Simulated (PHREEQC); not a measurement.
Geothermal or formation water

Synthetic water in mg/L, 40 °C, pH 7.4, pe 12.2:

| constituent | mg/L |
|---|---|
| Na | 3250 |
| K | 669 |
| Ca | 245 |
| Mg | 13.7 |
| Cl | 5580 |
| S(6) as SO4 | 1040 |
| Alkalinity as HCO3 | 0.48 |
| O(0) (dissolved oxygen) | 6.84 |
| Pb | 8.63 |
| Ba | 2.75 |
| Cd | 8.43 |

Valence states are taken as typed.

Equilibrium calculation in PHREEQC: ion-association model, phreeqc.dat.

Each row changes one thing in this solution. No solid was allowed to form.

```csv
case,ionic strength (mol/kgw),SO4-2 (mol/kgw),Ca+2 (mol/kgw),NaSO4- (mol/kgw),CaSO4 (mol/kgw),Mg+2 (mol/kgw),SI of Anglesite (PbSO4),SI of Gypsum (CaSO4:2H2O)
as made,0.187,0.00794,0.00543,0.00179,0.000755,0.000454,-0.47,-0.81
S(6) from 1040 to 520 mg/L,0.180,0.00392,0.00577,0.000901,0.000407,0.000504,-0.75,-1.08
S(6) from 1040 to 3120 mg/L,0.219,0.0248,0.00446,0.00516,0.00173,0.000333,-0.08,-0.44
pH from 7.4 to 7.7 at the same alkalinity,0.187,0.00794,0.00543,0.00179,0.000755,0.000454,-0.49,-0.81
```

Complexes and solids missing from the database can't appear. Some of these states are supersaturated (in Pb(OH)2, Barite, for instance). At this temperature some constants are extrapolated from 25 °C, and those without enthalpy data are left unchanged.
